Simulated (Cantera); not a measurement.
An isothermal, constant-pressure homogeneous reactor starts with 92.3 % CH4, 7.69 % H2O, at 2000 K and 750 Torr.

Computed with Cantera and GRI-Mech 3.0 (53 species, 325 reactions). GRI-Mech 3.0 stops at C3 and has no aromatics, soot or wall deposition, so with more carbon than oxygen in the feed, carbon stays in small species such as C2H2 where larger ones or solid carbon would form.

x: mole fraction; the columns are a selection and need not sum to one.

```csv
t (s),x CH4,x H2O,x CH2,x CH2O,x CO,x H2O2
2.00e-6,0.917,0.0768,1.03e-6,?,2.39e-9,<1e-12
1.12e-5,0.870,0.0756,1.39e-5,?,5.27e-6,1.27e-12
6.32e-5,0.464,0.0606,1.90e-5,?,0.000318,2.32e-12
0.000356,0.144,0.0445,7.64e-6,?,0.00143,1.21e-12
0.00200,0.0322,0.0345,2.97e-6,?,0.00642,<1e-12
0.0112,0.0104,0.0156,1.20e-6,?,0.0237,<1e-12
0.0632,0.00476,0.000323,4.41e-7,1.23e-8,0.0383,<1e-12
0.356,0.00448,1.74e-7,4.12e-7,1.17e-8,0.0386,<1e-12
2.00,0.00448,1.74e-7,4.12e-7,1.17e-8,0.0386,<1e-12
```

Complete the blanks.


- 2.00e-6, x CH2O: 1.26e-7
- 1.12e-5, x CH2O: 9.90e-6
- 6.32e-5, x CH2O: 1.43e-5
- 0.000356, x CH2O: 2.84e-6
- 0.00200, x CH2O: 5.42e-7
- 0.0112, x CH2O: 8.89e-8
